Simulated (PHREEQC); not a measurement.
0.25 g of hydrous ferric oxide (600 m²/g; 0.2 weak and 0.005 strong sites per Fe, Dzombak-Morel constants, diffuse double layer) in 1 kg of water with 0.05 mol/kgw of an inert sodium salt and 1 mmol/kgw CdCl2, at 25 °C; the pH is set by adding NaOH or the inert anion's acid. Oxygen alone is held at its pressure in air (log pO2 = -0.68). No CO2 enters from the air. Precipitation was switched off in this run.

Computed with PHREEQC (ion-association model, wateq4f.dat).

```
pH     Cd sorbed (%)  surface charge σ (C/m²)  surface potential ψ (mV)
-----  -------------  -----------------------  ------------------------
3                0.0                    0.358                       168
3.67             0.0                    0.325                       163
4.33             0.0                        ?                         ?
5.67               ?                    0.119                       112
6.33               ?                    0.073                        88
7               11.0                    0.052                        73
7.67            23.0                    0.050                        71
8.33            29.7                        ?                        70
9.67            32.1                        ?                        67
10.33           31.5                    0.035                        56
11              30.1                    0.017                        31
```

Complete the blanks.


- 4.33, surface charge σ (C/m²): 0.261
- 4.33, surface potential ψ (mV): 152
- 5.67, Cd sorbed (%): 1.3
- 6.33, Cd sorbed (%): 2.7
- 8.33, surface charge σ (C/m²): 0.049
- 9.67, surface charge σ (C/m²): 0.045

Along this series the solution becomes supersaturated in solids that the run did not let form, among them Cd(OH)2. The oxide is taken as insoluble; below pH 4 it would dissolve.
